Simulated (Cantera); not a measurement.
An isothermal, constant-pressure homogeneous reactor starts with 1.56 % C₂H₆, 0.645 % O₂, 97.8 % N₂, equivalence ratio 8.5, at 1250 K and 1.01 bar.

Model: GRI-Mech 3.0 (53 species, 325 reactions), integrated in Cantera. GRI-Mech 3.0 stops at C3 and has no aromatics, soot or wall deposition, so with more carbon than oxygen in the feed, carbon stays in small species such as C2H2 where larger ones or solid carbon would form.

One state of this run: x C₂H₆ = 1.79e-6; x O₂ = 6.87e-9; x H₂ = 0.0236; x N₂O = <1e-12; x HCN = 1.40e-8. x: mole fraction; the columns are a selection and need not sum to one.

Problem. Which value of t (s) does it belong to?
A. 0.183
B. 0.0715
C. 0.468
D. 7.82

Solution. D, 7.82
